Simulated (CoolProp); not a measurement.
The fluid at 274 K and 0.979 MPa flows at 21 m/s in a round tube of 25 mm bore and 0.25 µm roughness, fully developed (64/Re and Nu = 3.66 if laminar; Colebrook and Gnielinski if turbulent). The same conditions are run with several fluids, on thermodynamics alone (safety and materials aside).

Computed with CoolProp (reference Helmholtz-energy equation of state of each fluid (n-dodecane: Lemmon 2004; n-hexane: Thol 2019; R1234yf: Lemmon 2022; R11: Jacobsen 1992; n-pentane: Thol 2019)).

```csv
fluid,Reynolds number,Darcy friction factor,pressure drop (Pa/m),heat-transfer coefficient (W/(m² K)),mass flow (kg/h)
n-dodecane,178000,0.0161,108000,10700,28400
n-hexane,919000,___,71800,20800,25100
R1234yf,3110000,___,105000,___,43700
R11,1430000,0.0112,152000,20000,56900
n-pentane,___,0.0112,63800,___,24000
```

Some entries are withheld; supply them.


- n-hexane, Darcy friction factor: 0.0120
- R1234yf, Darcy friction factor: 0.0101
- R1234yf, heat-transfer coefficient (W/(m² K)): 25200
- n-pentane, Reynolds number: 1460000
- n-pentane, heat-transfer coefficient (W/(m² K)): 23800

Transport values come from each fluid's own correlations; those of R1234yf, R11, n-pentane are estimates that may be off by 10 % or more.
